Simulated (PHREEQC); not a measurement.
Part of a PHREEQC output (ion-association model, phreeqc.dat) (species under 1e-09 mol/kgw left out):

```
Initial solution 1.

-----------------------------Solution composition------------------------------

	Elements           Molality       Moles

	C(4)              1.100e-01   1.100e-01
	Cl                5.300e-04   5.300e-04
	K                 1.118e-01   1.118e-01
	Na                5.300e-04   5.300e-04
	P                 8.800e-04   8.800e-04

----------------------------Description of solution----------------------------

                                       pH  =   8.125      Charge balance
                                       pe  =   4.000
    Specific Conductance (µS/cm,  25°C)  = 10958
                        Density (g/cm³)  =   1.00438
                               Volume (L)  =   1.00677
                        Activity of water  =   0.996
                 Ionic strength (mol/kgw)  =   1.144e-01
                       Mass of water (kg)  =   1.000e+00
                 Total alkalinity (eq/kg)  =   1.109e-01
                       Total CO2 (mol/kg)  =   1.100e-01
                       Temperature (°C)  =  25.00
                  Electrical balance (eq)  =   6.853e-11
 Percent error, 100*(Cat-|An|)/(Cat+|An|)  =   0.00
                               Iterations  =   8
                                  Total H  = 1.111206e+02
                                  Total O  = 5.583836e+01

----------------------------Distribution of species----------------------------

                                               Log       Log       Log    mole V
   Species          Molality    Activity  Molality  Activity     Gamma  cm³/mol

   OH-             1.792e-06   1.346e-06    -5.747    -5.871    -0.124     -3.69
   H+              9.136e-09   7.490e-09    -8.039    -8.125    -0.086      0.00
   H2O             5.551e+01   9.962e-01     1.744    -0.002     0.000     18.07
C(4)          1.100e-01
   HCO3-           1.072e-01   8.362e-02    -0.970    -1.078    -0.108     25.23
   CO3-2           1.413e-03   5.236e-04    -2.850    -3.281    -0.431     -4.06
   CO2             1.377e-03   1.414e-03    -2.861    -2.850     0.011     34.43
   NaHCO3          1.804e-05   1.853e-05    -4.744    -4.732     0.011      1.80
   NaCO3-          4.964e-06   3.841e-06    -5.304    -5.416    -0.111     -0.21
   (CO2)2          3.573e-08   3.668e-08    -7.447    -7.436     0.011     68.87
Cl            5.300e-04
   Cl-             5.300e-04   4.011e-04    -3.276    -3.397    -0.121     18.36
K             1.118e-01
   K+              1.117e-01   8.425e-02    -0.952    -1.074    -0.122      9.26
   KHPO4-          5.894e-05   4.598e-05    -4.230    -4.337    -0.108     38.53
Na            5.300e-04
   Na+             5.067e-04   3.940e-04    -3.295    -3.405    -0.109     -1.06
   NaHCO3          1.804e-05   1.853e-05    -4.744    -4.732     0.011      1.80
   NaCO3-          4.964e-06   3.841e-06    -5.304    -5.416    -0.111     -0.21
   NaHPO4-         2.756e-07   2.150e-07    -6.560    -6.668    -0.108     41.73
P             8.800e-04
   HPO4-2          7.773e-04   2.799e-04    -3.109    -3.553    -0.444      7.87
   KHPO4-          5.894e-05   4.598e-05    -4.230    -4.337    -0.108     38.53
   H2PO4-          4.328e-05   3.377e-05    -4.364    -4.471    -0.108     33.63
   NaHPO4-         2.756e-07   2.150e-07    -6.560    -6.668    -0.108     41.73
   PO4-3           2.001e-07   1.685e-08    -6.699    -7.774    -1.075    -20.75

------------------------------Saturation indices-------------------------------

  Phase               SI** log IAP   log K(298 K,   1 atm)

  CO2(g)           -1.38     -2.85   -1.47  CO2
  H2(g)           -24.30    -27.40   -3.10  H2
  H2O(g)           -1.50     -0.00    1.50  H2O
  Halite           -8.37     -6.80    1.57  NaCl
  O2(g)           -34.69    -37.58   -2.89  O2
  Sylvite          -5.37     -4.47    0.90  KCl

**For a gas, SI = log10(fugacity). Fugacity = pressure * phi / 1 atm.
  For ideal gases, phi = 1.
```

### Question
What share of the P does its main species hold, and what mean charge does dissolved P carry?

### Answer
HPO4-2 holds 88 % of the P; over all its species the charge per P is -1.88.

This is a speciation only: nothing precipitates in the calculation. Rows of some solids may be left out of the saturation table. The pe isn't typed and stays at its default of 4, so the indices of metals, sulfur and redox gases mean little.
